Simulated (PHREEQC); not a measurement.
Consider water at 20 °C with 0.012 mol/kgw FeCl3, 0.00039 mol/kgw ZnCl2, 0.00015 mol/kgw NaCl and 0.008 mol/kgw KOH. Closed to the air; pH follows from the charge balance.

All values are PHREEQC results (ion-association model, phreeqc.dat), not measurements.

Problem. Give the saturation index SI = log(IAP/K) of Goethite (FeOOH), Hematite (Fe2O3), Fe(OH)3(a) (Fe(OH)3), Sylvite (KCl), before anything precipitates. Which could form?

Solution. Goethite +5.78; Hematite +13.54; Fe(OH)3(a) +0.07; Sylvite -4.61. Supersaturated: Goethite, Hematite, Fe(OH)3(a). (pH 2.76.)
